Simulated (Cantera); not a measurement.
Input (Python, Cantera):

```python
import numpy as np
import cantera as ct

gas = ct.Solution("gri30.yaml")
gas.TPX = 1673, 130000, {'CH4': 1, 'O2': 2.3, 'N2': 8.64, 'H2O': 1.4}
reactor = ct.IdealGasReactor(gas, energy="on", clone=False)
net = ct.ReactorNet([reactor])
net.rtol, net.atol = 1e-08, 1e-16
show = ['CH4', 'O2', 'H2O', 'HO2', 'C2H6', 'CH2CO', 'H2O2']
times = np.geomspace(3e-06, 0.4, 10)

steps = ct.SolutionArray(gas, extra=["t"])
rows = []
print(f"{'t/s':>10s}{'T/K':>9s}{'P/Pa':>11s}" + "".join(f"{s:>11s}" for s in show))
for t in times:
    while net.time < t:
        t_next = net.step()
        steps.append(gas.state, t=t_next)
    rows.append([np.interp(t, steps.t, y) for y in (steps.T, steps.P, *steps(*show).X.T)])
    print(f"{t:10.3e}{rows[-1][0]:9.1f}{rows[-1][1]:11.4g}" + "".join(f"{x:11.3e}" for x in rows[-1][2:]))
rate = np.gradient(steps.T, steps.t)
print("integrator steps:", len(steps.t))
if steps.T.max() > steps.T[0] + 200:
    print(f"time of steepest temperature rise: {steps.t[rate.argmax()]:.4e} s")
gas.TPX = 1673, 130000, {'CH4': 1, 'O2': 2.3, 'N2': 8.64, 'H2O': 1.4}
gas.equilibrate("UV")
print(f"equilibrium (UV): T = {gas.T:.1f} K  " + "  ".join(f"{s} {gas[s].X[0]:.3e}" for s in show))
```

It prints:

```
       t/s      T/K       P/Pa        CH4         O2        H2O        HO2       C2H6      CH2CO       H2O2
 3.000e-06   1673.0    1.3e+05  7.495e-02  1.724e-01  1.049e-01  1.380e-06  9.678e-10  1.697e-15  3.859e-08
 1.113e-05   1672.8    1.3e+05  7.492e-02  1.724e-01  1.050e-01  3.937e-06  7.198e-08  1.523e-12  1.399e-07
 4.130e-05   1672.6    1.3e+05  7.469e-02  1.723e-01  1.051e-01  7.435e-06  6.319e-06  1.970e-09  2.778e-07
 1.533e-04   1691.0  1.316e+05  6.911e-02  1.691e-01  1.086e-01  5.228e-05  5.980e-04  1.089e-05  2.228e-06
 5.687e-04   2821.9  2.281e+05  3.461e-15  3.353e-02  2.098e-01  1.349e-05  3.260e-29  3.163e-17  7.555e-07
 2.110e-03   2812.2  2.272e+05  3.666e-15  3.065e-02  2.104e-01  1.237e-05  3.596e-29  3.217e-17  7.114e-07
 7.830e-03   2811.5  2.271e+05  3.681e-15  3.045e-02  2.104e-01  1.230e-05  3.621e-29  3.221e-17  7.084e-07
 2.905e-02   2811.5  2.271e+05  3.681e-15  3.045e-02  2.104e-01  1.229e-05  3.621e-29  3.221e-17  7.084e-07
 1.078e-01   2811.5  2.271e+05  3.681e-15  3.045e-02  2.104e-01  1.229e-05  3.621e-29  3.221e-17  7.084e-07
 4.000e-01   2811.5  2.271e+05  3.681e-15  3.045e-02  2.104e-01  1.229e-05  3.621e-29  3.221e-17  7.084e-07
integrator steps: 1847
time of steepest temperature rise: 2.1664e-04 s
equilibrium (UV): T = 2811.5 K  CH4 4.831e-15  O2 3.045e-02  H2O 2.104e-01  HO2 1.229e-05  C2H6 5.935e-29  CH2CO 3.543e-17  H2O2 7.084e-07
```

Detailed kinetics in Cantera: GRI-Mech 3.0 (53 species, 325 reactions).
